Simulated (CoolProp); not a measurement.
The fluid at 341.95 K and 0.00601 MPa flows at 12 m/s in a round tube of 20 mm bore and 15 µm roughness, fully developed (64/Re and Nu = 3.66 if laminar; Colebrook and Gnielinski if turbulent). The same conditions are run with several fluids, on thermodynamics alone (safety and materials aside).

Model: reference Helmholtz-energy equation of state of each fluid (toluene: Lemmon 2006; R236FA: Pan 2012; R123: Younglove 1994; n-heptane: Span 2003; R1234yf: Lemmon 2022), in CoolProp.

Problem. Rank toluene, R236FA, R123, n-heptane, R1234yf by Reynolds number, highest first.

Solution. n-heptane (7610), R123 (6290), R236FA (6100), toluene (5910), R1234yf (4080)

```csv
fluid,Darcy friction factor,pressure drop (Pa/m),heat-transfer coefficient (W/(m² K)),mass flow (kg/h)
toluene,0.0365,25.7,13.9,2.65
R236FA,0.0362,42.0,16.0,4.37
R123,0.0360,41.9,12.3,4.39
n-heptane,0.0342,26.2,20.0,2.89
R1234yf,0.0404,35.1,12.4,3.27
```

Transport values come from each fluid's own correlations; those of R236FA, R1234yf are estimates that may be off by 10 % or more.
